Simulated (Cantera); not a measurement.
An isothermal, constant-pressure homogeneous reactor starts with CH4 : H2 : O2 = 0.0042 : 1 : 0.013 (molar parts), at 3023 K and 0.170 bar.

Detailed kinetics in Cantera: GRI-Mech 3.0 (53 species, 325 reactions). Above 3000 K some thermodynamic fits are extrapolated.

x: mole fraction; the columns are a selection and need not sum to one.

```csv
t (s),x CH4,x H2,x O2,x CH2CO,x O,x H2O2,x CO2
0.000200,0.000249,0.891,3.85e-7,5.43e-7,3.95e-5,8.86e-11,5.29e-6
0.000492,4.08e-5,0.862,6.42e-7,1.46e-7,7.06e-5,1.08e-10,1.02e-5
0.00121,?,0.809,?,4.77e-11,?,1.57e-10,1.15e-5
0.00298,5.35e-12,0.726,3.63e-6,<1e-12,0.000406,2.31e-10,1.10e-5
0.00733,1.46e-12,0.660,6.38e-6,<1e-12,0.000715,2.78e-10,1.05e-5
0.0180,1.13e-12,0.646,7.07e-6,<1e-12,0.000794,2.86e-10,1.04e-5
0.0444,1.13e-12,0.646,7.08e-6,<1e-12,0.000795,2.86e-10,1.04e-5
0.109,1.13e-12,0.646,7.08e-6,<1e-12,0.000795,2.86e-10,1.04e-5
0.269,1.13e-12,0.646,7.08e-6,<1e-12,0.000795,2.86e-10,1.04e-5
0.661,1.13e-12,0.646,7.08e-6,<1e-12,0.000795,2.86e-10,1.04e-5
1.63,1.13e-12,0.646,7.08e-6,<1e-12,0.000795,2.86e-10,1.04e-5
4.00,1.13e-12,0.646,7.08e-6,<1e-12,0.000795,2.86e-10,1.04e-5
```

Q: Some entries are withheld; supply them.

A: 
- 0.00121, x CH4: 1.08e-8
- 0.00121, x O2: 1.43e-6
- 0.00121, x O: 0.000161
